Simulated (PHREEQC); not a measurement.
PHREEQC input (ion-association model, wateq4f.dat):

```
SOLUTION 1
  temp 20
  units mol/kgw
  pH 7 charge
  B 0.066
  F 0.264
  Cu(2) 0.033
  N(5) 4.6e-05
END
```

Output (species under 1e-10 mol/kgw left out):

```
Initial solution 1.

-----------------------------Solution composition------------------------------

	Elements           Molality       Moles

	B                 6.600e-02   6.600e-02
	Cu(2)             3.300e-02   3.300e-02
	F                 2.640e-01   2.640e-01
	N(5)              4.600e-05   4.600e-05

----------------------------Description of solution----------------------------

                                       pH  =   2.705      Charge balance
                                       pe  =   4.000
                        Activity of water  =   0.998
                 Ionic strength (mol/kgw)  =   1.001e-01
                       Mass of water (kg)  =   1.000e+00
                 Total alkalinity (eq/kg)  =  -1.980e-01
                       Temperature (°C)  =  20.00
                  Electrical balance (eq)  =  -2.692e-11
 Percent error, 100*(Cat-|An|)/(Cat+|An|)  =  -0.00
                               Iterations  =   9
                                  Total H  = 1.110293e+02
                                  Total O  = 5.551478e+01

----------------------------Distribution of species----------------------------

                                               Log       Log       Log    mole V
   Species          Molality    Activity  Molality  Activity     Gamma  cm³/mol

   H+              2.387e-03   1.973e-03    -2.622    -2.705    -0.083      0.00
   H2O             5.551e+01   9.981e-01     1.744    -0.001     0.000     18.05
B             6.600e-02
   BF4-            6.070e-02   4.530e-02    -1.217    -1.344    -0.127     (0)
   BF3OH-          3.413e-03   2.547e-03    -2.467    -2.594    -0.127     (0)
   H3BO3           1.232e-03   1.260e-03    -2.910    -2.899     0.010     (0)
   BF2(OH)2-       6.541e-04   4.882e-04    -3.184    -3.311    -0.127     (0)
   BF(OH)3-        1.398e-06   1.044e-06    -5.854    -5.981    -0.127     (0)
   H2BO3-          4.489e-10   3.350e-10    -9.348    -9.475    -0.127     (0)
Cu(2)         3.300e-02
   Cu+2            3.236e-02   1.305e-02    -1.490    -1.885    -0.395     (0)
   CuF+            6.350e-04   4.971e-04    -3.197    -3.304    -0.106     (0)
   CuOH+           8.564e-08   6.600e-08    -7.067    -7.180    -0.113     (0)
   Cu2(OH)2+2      3.065e-09   1.151e-09    -8.514    -8.939    -0.425     (0)
F             2.640e-01
   BF4-            6.070e-02   4.530e-02    -1.217    -1.344    -0.127     (0)
   HF              5.802e-03   5.938e-03    -2.236    -2.226     0.010     (0)
   BF3OH-          3.413e-03   2.547e-03    -2.467    -2.594    -0.127     (0)
   F-              2.875e-03   2.194e-03    -2.541    -2.659    -0.117     (0)
   BF2(OH)2-       6.541e-04   4.882e-04    -3.184    -3.311    -0.127     (0)
   CuF+            6.350e-04   4.971e-04    -3.197    -3.304    -0.106     (0)
   H2F2            1.073e-04   1.098e-04    -3.969    -3.959     0.010     (0)
   HF2-            6.281e-05   4.793e-05    -4.202    -4.319    -0.117     (0)
   BF(OH)3-        1.398e-06   1.044e-06    -5.854    -5.981    -0.127     (0)
N(5)          4.600e-05
   NO3-            4.600e-05   3.473e-05    -4.337    -4.459    -0.122     (0)

------------------------------Saturation indices-------------------------------

  Phase               SI** log IAP   log K(293 K,   1 atm)

  Cu(OH)2          -5.31      3.52    8.83  Cu(OH)2
  Cu2(OH)3NO3      -9.57     -0.12    9.46  Cu2(OH)3NO3
  CuF2             -6.75     -7.20   -0.45  CuF2
  CuF2:2H2O        -2.70     -7.20   -4.50  CuF2:2H2O
  H2(g)           -13.41    -16.54   -3.13  H2
  H2O(g)           -1.64     -0.00    1.64  H2O
  O2(g)           -58.09    -60.95   -2.85  O2
  Tenorite         -4.29      3.52    7.81  CuO

**For a gas, SI = log10(fugacity). Fugacity = pressure * phi / 1 atm.
  For ideal gases, phi = 1.
```

This is a speciation only: nothing precipitates in the calculation. Complexes and solids missing from the database can't appear. Real BF4- forms and hydrolyses slowly; the run takes it at equilibrium. Rows of some solids may be left out of the saturation table. The pe isn't typed and stays at its default of 4, so the indices of metals, sulfur and redox gases mean little.
